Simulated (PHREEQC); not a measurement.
PHREEQC input (ion-association model, wateq4f.dat):

```
SOLUTION 1
  temp 45
  units mmol/kgw
  pH 7 charge
  Cl 8.49
  Cd 3.4
  Cu(2) 0.7
  Na 0.29
END
```

Output (species under 1e-12 mol/kgw left out):

```
Initial solution 1.

-----------------------------Solution composition------------------------------

	Elements           Molality       Moles

	Cd                3.400e-03   3.400e-03
	Cl                8.490e-03   8.490e-03
	Cu(2)             7.000e-04   7.000e-04
	Na                2.900e-04   2.900e-04

----------------------------Description of solution----------------------------

                                       pH  =   5.228      Charge balance
                                       pe  =   4.000
                        Activity of water  =   1.000
                 Ionic strength (mol/kgw)  =   1.026e-02
                       Mass of water (kg)  =   1.000e+00
                 Total alkalinity (eq/kg)  =   5.412e-17
                       Temperature (°C)  =  45.00
                  Electrical balance (eq)  =   1.056e-16
 Percent error, 100*(Cat-|An|)/(Cat+|An|)  =   0.00
                               Iterations  =   9
                                  Total H  = 1.110124e+02
                                  Total O  = 5.550622e+01

----------------------------Distribution of species----------------------------

                                               Log       Log       Log    mole V
   Species          Molality    Activity  Molality  Activity     Gamma  cm³/mol

   H+              6.500e-06   5.913e-06    -5.187    -5.228    -0.041      0.00
   OH-             7.419e-09   6.643e-09    -8.130    -8.178    -0.048     (0)
   H2O             5.551e+01   9.998e-01     1.744    -0.000     0.000     18.19
Cd            3.400e-03
   Cd+2            2.276e-03   1.475e-03    -2.643    -2.831    -0.188     (0)
   CdCl+           1.095e-03   9.828e-04    -2.960    -3.008    -0.047     (0)
   CdCl2           2.869e-05   2.876e-05    -4.542    -4.541     0.001     (0)
   CdCl3-          1.757e-07   1.577e-07    -6.755    -6.802    -0.047     (0)
   CdOHCl          1.021e-07   1.023e-07    -6.991    -6.990     0.001     (0)
   CdOH+           9.283e-08   8.330e-08    -7.032    -7.079    -0.047     (0)
   Cd2OH+3         1.264e-09   4.766e-10    -8.898    -9.322    -0.424     (0)
Cl            8.490e-03
   Cl-             7.315e-03   6.552e-03    -2.136    -2.184    -0.048     (0)
   CdCl+           1.095e-03   9.828e-04    -2.960    -3.008    -0.047     (0)
   CdCl2           2.869e-05   2.876e-05    -4.542    -4.541     0.001     (0)
   CuCl+           2.193e-05   1.967e-05    -4.659    -4.706    -0.047     (0)
   CdCl3-          1.757e-07   1.577e-07    -6.755    -6.802    -0.047     (0)
   CdOHCl          1.021e-07   1.023e-07    -6.991    -6.990     0.001     (0)
   CuCl2           8.456e-08   8.476e-08    -7.073    -7.072     0.001     (0)
   CuCl3-          3.062e-12   2.747e-12   -11.514   -11.561    -0.047     (0)
Cu(2)         7.000e-04
   Cu+2            6.720e-04   4.455e-04    -3.173    -3.351    -0.178     (0)
   CuCl+           2.193e-05   1.967e-05    -4.659    -4.706    -0.047     (0)
   Cu2(OH)2+2      2.463e-06   1.597e-06    -5.609    -5.797    -0.188     (0)
   CuOH+           8.400e-07   7.533e-07    -6.076    -6.123    -0.047     (0)
   Cu(OH)2         2.655e-07   2.662e-07    -6.576    -6.575     0.001     (0)
   CuCl2           8.456e-08   8.476e-08    -7.073    -7.072     0.001     (0)
   CuCl3-          3.062e-12   2.747e-12   -11.514   -11.561    -0.047     (0)
Na            2.900e-04
   Na+             2.900e-04   2.606e-04    -3.538    -3.584    -0.046     (0)

------------------------------Saturation indices-------------------------------

  Phase               SI** log IAP   log K(318 K,   1 atm)

  Atacamite         0.32      6.80    6.48  Cu2(OH)3Cl
  Cd(gamma)       -23.59    -10.83   12.75  Cd
  Cd(OH)2          -6.02      7.63   13.65  Cd(OH)2
  Cd(OH)2(a)       -5.15      7.63   12.77  Cd(OH)2
  CdCl2            -6.31     -7.20   -0.89  CdCl2
  CdCl2:2.5H2O     -5.34     -7.20   -1.86  CdCl2:2.5H2O
  CdCl2:H2O        -5.40     -7.20   -1.79  CdCl2:H2O
  CdMetal         -23.49    -10.83   12.66  Cd
  CdOHCl           -2.97      0.21    3.18  CdOHCl
  Cu(OH)2          -0.83      7.11    7.94  Cu(OH)2
  H2(g)           -18.46    -21.69   -3.23  H2
  H2O(g)           -1.03     -0.00    1.03  H2O
  Halite           -7.39     -5.77    1.62  NaCl
  Melanothallite  -10.88     -7.72    3.16  CuCl2
  Monteponite      -5.00      7.63   12.63  CdO
  O2(g)           -39.95    -42.96   -3.01  O2
  Tenorite          0.19      7.11    6.92  CuO

**For a gas, SI = log10(fugacity). Fugacity = pressure * phi / 1 atm.
  For ideal gases, phi = 1.
```

No solid was allowed to form. Saturation is exceeded, for instance for Atacamite, Tenorite (slow to form); the values hold only as long as no solid forms. Complexes and solids missing from the database can't appear. At this temperature some constants are extrapolated from 25 °C, and those without enthalpy data are left unchanged. Rows of some solids may be left out of the saturation table. The pe isn't typed and stays at its default of 4, so the indices of metals, sulfur and redox gases mean little. Solids whose constants lack an enthalpy keep their 25 °C log K in the table.
